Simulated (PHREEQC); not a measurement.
PHREEQC input (Pitzer model, pitzer.dat):

```
SOLUTION 1
  temp 20
  units mmol/kgw
  pH 7 charge
  Cl 8.3
  Ba 3.4
  C(4) 0.15
  Na 1.65
END
```

Output (species under 1e-10 mol/kgw left out):

```
Initial solution 1.

-----------------------------Solution composition------------------------------

	Elements           Molality       Moles

	Ba                3.400e-03   3.400e-03
	C(4)              1.500e-04   1.500e-04
	Cl                8.300e-03   8.300e-03
	Na                1.650e-03   1.650e-03

----------------------------Description of solution----------------------------

                                       pH  =   8.138      Charge balance
                                       pe  =   4.000
    Specific Conductance (µS/cm,  20°C)  = 925
                        Density (g/cm³)  =   0.99890
                               Volume (L)  =   1.00191
                        Activity of water  =   1.000
                 Ionic strength (mol/kgw)  =   1.185e-02
                       Mass of water (kg)  =   1.000e+00
                 Total alkalinity (eq/kg)  =   1.500e-04
                       Total CO2 (mol/kg)  =   1.500e-04
                       Temperature (°C)  =  20.00
                  Electrical balance (eq)  =   4.983e-13
 Percent error, 100*(Cat-|An|)/(Cat+|An|)  =   0.00
                               Iterations  =  10
                         Gamma iterations  =   3
                      Osmotic coefficient  =   0.93896
                         Density of water  =   0.99820
                                  Total H  = 1.110126e+02
                                  Total O  = 5.550667e+01

----------------------------Distribution of species----------------------------

                                                    MacInnes  MacInnes
                                MacInnes       Log       Log       Log    mole V
   Species          Molality    Activity  Molality  Activity     Gamma  cm³/mol

   OH-             1.052e-06   9.406e-07    -5.978    -6.027    -0.048     -4.25
   H+              8.145e-09   7.276e-09    -8.089    -8.138    -0.049      0.00
   H2O             5.551e+01   9.998e-01     1.744    -0.000     0.000     18.05
Ba            3.400e-03
   Ba+2            3.400e-03   2.177e-03    -2.469    -2.662    -0.194    -12.81
C(4)          1.500e-04
   HCO3-           1.465e-04   1.316e-04    -3.834    -3.881    -0.047     24.42
   CO2             2.253e-06   2.253e-06    -5.647    -5.647     0.000     34.19
   CO3-2           1.209e-06   7.439e-07    -5.917    -6.128    -0.211     -4.05
Cl            8.300e-03
   Cl-             8.300e-03   7.424e-03    -2.081    -2.129    -0.048     17.98
Na            1.650e-03
   Na+             1.650e-03   1.473e-03    -2.783    -2.832    -0.049     -1.65

------------------------------Saturation indices-------------------------------

  Phase               SI** log IAP   log K(293 K,   1 atm)

  CO2(g)           -4.24     -5.65   -1.41  CO2
  H2O(g)           -1.63     -0.00    1.63  H2O
  Halite           -6.53     -4.96    1.57  NaCl
  Nahcolite        -6.36    -17.10  -10.74  NaHCO3
  Natron          -10.97    -11.79   -0.82  Na2CO3:10H2O
  Trona           -17.51    -28.89  -11.38  Na3H(CO3)2:2H2O

**For a gas, SI = log10(fugacity). Fugacity = pressure * phi / 1 atm.
  For ideal gases, phi = 1.
```

This is a speciation only: nothing precipitates in the calculation. Species that the database lacks are ignored. Rows of some solids may be left out of the saturation table. The pe isn't typed and stays at its default of 4, so the indices of metals, sulfur and redox gases mean little.
